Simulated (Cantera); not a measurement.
Charge: 1 mol TiN, 0.16 mol C, 2.1 mol N2.

These are equilibrium values from Cantera (NASA tables, ideal gas, pure condensed phases), not measurements of a reactor. Candidate condensed phases: C, Ti, TiC, TiN; 13 gas species. Mutual solubility and eutectic melting of coexisting phases are not modelled. TiN, TiC: taken at fixed stoichiometry. Condensed phases not in the tables: solid solutions among these carbides, nitrides and lower oxides. Equilibrium is a limit: real reactors are often held back by kinetics, nucleation or transport.

### Question
What condenses at these points (T in K, P in Pa): (2523, 22); (2973, 100); (2298, 220000); (2823, 2200); (2073, 1000000); (2298, 460); (2073, 2200)?

### Answer
| T (K) | P in Pa | condensed phases | Ti condensed (%) |
|---|---|---|---|
| 2523 | 22 | TiC | 15.9 |
| 2973 | 100 | gas only | 0.0 |
| 2298 | 220000 | TiC + TiN | 100.0 |
| 2823 | 2200 | TiC | 16.0 |
| 2073 | 1000000 | C + TiN | 100.0 |
| 2298 | 460 | TiC + TiN | 99.6 |
| 2073 | 2200 | TiC + TiN | 100.0 |
